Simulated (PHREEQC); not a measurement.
## Brackish or sea water

Synthetic water in mg/kgw, 60 °C, pH 6.81, pe -0.1: Na 4020; K 1070; Ca 195; Mg 1240; Cl 9340; S(6) as SO4 2820; Alkalinity as HCO3 25.5; Li 3.45; Ba 2.75; Br 89.5; Fe(2) 6.43; Sr 177.

Cl is adjusted to close the charge balance.
Valence states are taken as typed.

The numbers come from PHREEQC with the ion-association model, phreeqc.dat.

No solid was allowed to form.

**Question.** Estimate the ionic strength, specific conductance.

**Answer.** ionic strength 0.342 mol/kgw; specific conductance 49400 µS/cm.

**Question.** In which forms is S present?

**Answer.** MgSO4 45 %, SO4-2 40 %, NaSO4- 9.3 %, KSO4- 2.6 %, CaSO4 2.0 %, SrSO4 1.0 % of the S.

Examples of supersaturated solids here: Barite, Celestite. Others may be too. Constants without temperature data keep their 25 °C values here.
